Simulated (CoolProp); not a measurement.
A simple Rankine cycle with R1234ze(E): condensing at 310.15 K, boiler at 2.81 MPa, turbine inlet 419 K, turbine efficiency 0.85, pump efficiency 0.8, no recuperator. Each further row changes one setting.

Computed with CoolProp (reference Helmholtz-energy equation of state, Thol 2016).

| case | thermal efficiency (%) | net work (kJ/kg) | heat in (kJ/kg) | turbine exit temperature (K) | volume ratio over the turbine |
|---|---|---|---|---|---|
| as stated | 10.6 | 26.4 | 249 | 373.1 | 4.19 |
| condensing temperature 302.15 K | 12.0 | 31.1 | 260 | 366.9 | 5.25 |
| boiler pressure 1.97 MPa | 8.3 | 21.4 | 258 | 387.2 | 2.82 |
| turbine efficiency 0.75 | 9.3 | 23.1 | 249 | 376.4 | 4.24 |
